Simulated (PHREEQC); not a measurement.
0.13 mol of Pyrite (FeS2) reacts with 1 kg of water holding 1.1 mmol/kgw Na2SO4 at 25 °C by the database's rate law, with log area 0.7 (m² per mol), exponents 0.67, 0.5 (O2) and -0.11 (H+). Oxygen alone is held at its pressure in air (log pO2 = -0.68). CO2 from the air is kept out. Precipitation was switched off in this run.

All values are PHREEQC results (ion-association model, phreeqc.dat), not measurements.

```csv
time (s),pH,dissolved Fe (mol/kgw),dissolved S (mol/kgw)
3750000,3.11,0.000608,0.00232
7500000,2.91,0.00115,0.00340
1.12e7,2.80,0.00167,0.00445
1.50e7,2.71,0.00218,0.00546
1.88e7,2.65,0.00268,0.00646
2.25e7,2.59,0.00317,0.00743
2.62e7,2.55,0.00364,0.00839
3.00e7,2.50,0.00412,0.00934
3.38e7,2.47,0.00458,0.0103
3.75e7,2.44,0.00505,0.0112
4.12e7,2.41,0.00550,0.0121
4.50e7,2.38,0.00596,0.0130
4.88e7,2.36,0.00640,0.0139
5.25e7,2.33,0.00685,0.0148
5.62e7,2.31,0.00729,0.0157
6.00e7,2.29,0.00773,0.0166
```

Along this series the solution becomes supersaturated in solids that the run did not let form, among them Hematite. Species that the database lacks are ignored.
